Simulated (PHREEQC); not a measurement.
Part of a PHREEQC output (ion-association model, phreeqc.dat) (species under 1e-09 mol/kgw left out):

```
Initial solution 1.

-----------------------------Solution composition------------------------------

	Elements           Molality       Moles

	K                 2.400e-02   2.400e-02
	Na                5.900e-02   5.900e-02
	P                 1.200e-02   1.200e-02
	S(6)              5.900e-02   5.900e-02

----------------------------Description of solution----------------------------

                                       pH  =   1.827      Charge balance
                                       pe  =   4.000
    Specific Conductance (µS/cm,  25°C)  = 13479
                        Density (g/cm³)  =   1.00404
                               Volume (L)  =   1.00511
                        Activity of water  =   0.997
                 Ionic strength (mol/kgw)  =   1.294e-01
                       Mass of water (kg)  =   1.000e+00
                 Total alkalinity (eq/kg)  =  -4.700e-02
                       Temperature (°C)  =  25.00
                  Electrical balance (eq)  =  -2.363e-12
 Percent error, 100*(Cat-|An|)/(Cat+|An|)  =  -0.00
                               Iterations  =  10
                                  Total H  = 1.110834e+02
                                  Total O  = 5.579022e+01

----------------------------Distribution of species----------------------------

                                               Log       Log       Log    mole V
   Species          Molality    Activity  Molality  Activity     Gamma  cm³/mol

   H+              1.829e-02   1.491e-02    -1.738    -1.827    -0.089      0.00
   H2O             5.551e+01   9.972e-01     1.744    -0.001     0.000     18.07
K             2.400e-02
   K+              2.230e-02   1.661e-02    -1.652    -1.780    -0.128      9.27
   KSO4-           1.699e-03   1.313e-03    -2.770    -2.882    -0.112     34.41
Na            5.900e-02
   Na+             5.586e-02   4.305e-02    -1.253    -1.366    -0.113     -1.04
   NaSO4-          3.140e-03   2.426e-03    -2.503    -2.615    -0.112     16.72
   NaHPO4-         1.586e-09   1.225e-09    -8.800    -8.912    -0.112     42.80
P             1.200e-02
   H3PO4           7.465e-03   7.690e-03    -2.127    -2.114     0.013     47.41
   H2PO4-          4.535e-03   3.504e-03    -2.343    -2.455    -0.112     33.66
   HPO4-2          4.222e-08   1.460e-08    -7.374    -7.836    -0.461      7.95
   NaHPO4-         1.586e-09   1.225e-09    -8.800    -8.912    -0.112     42.80
S(6)          5.900e-02
   SO4-2           3.292e-02   1.125e-02    -1.483    -1.949    -0.466     15.75
   HSO4-           2.124e-02   1.630e-02    -1.673    -1.788    -0.115     40.58
   NaSO4-          3.140e-03   2.426e-03    -2.503    -2.615    -0.112     16.72
   KSO4-           1.699e-03   1.313e-03    -2.770    -2.882    -0.112     34.41

------------------------------Saturation indices-------------------------------

  Phase               SI** log IAP   log K(298 K,   1 atm)

  H2(g)           -11.70    -14.80   -3.10  H2
  H2O(g)           -1.50     -0.00    1.50  H2O
  O2(g)           -59.88    -62.78   -2.89  O2

**For a gas, SI = log10(fugacity). Fugacity = pressure * phi / 1 atm.
  For ideal gases, phi = 1.
```

Problem. What share of the K does its main species hold, and what mean charge does dissolved K carry?

Solution. K+ holds 93 % of the K; over all its species the charge per K is 0.86.

This is a speciation only: nothing precipitates in the calculation. Rows of some solids may be left out of the saturation table. The pe isn't typed and stays at its default of 4, so the indices of metals, sulfur and redox gases mean little.
